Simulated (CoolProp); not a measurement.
A single-stage vapour-compression cycle with the fluid: evaporating at 203.15 K (dew point), condensing at 263.15 K (bubble point), superheat 8 K, subcooling 0 K, compressor efficiency 0.7, no pressure losses. The same conditions are run with several fluids, on thermodynamics alone (safety and materials aside).

Model: reference Helmholtz-energy equation of state of each fluid (R125: Lemmon 2005; hydrogen sulfide: Lemmon 2006; R13: Platzer 1990; CHF3 (R23): Penoncello 2003; fluoroethane (R161): Wu 2012; R143a: Lemmon and Jacobsen 2000), in CoolProp. The equations of Platzer and Polt are older, rougher fits.

Task: Rank R125, hydrogen sulfide, R13, CHF3 (R23), fluoroethane (R161), R143a by cooling COP, highest first.

Result: fluoroethane (R161) (1.85), R143a (1.80), hydrogen sulfide (1.75), R125 (1.74), CHF3 (R23) (1.62), R13 (1.60)

```tsv
fluid	pressure ratio	discharge temperature (K)	refrigerating effect (kJ/kg)	volumetric capacity (kJ/m³)
R125	16.0	306.6	112	235
hydrogen sulfide	12.6	463.7	445	528
R13	8.44	315.8	87.7	990
CHF3 (R23)	9.73	353.8	151	1240
fluoroethane (R161)	17.9	368.7	347	166
R143a	15.0	323.8	167	243
```
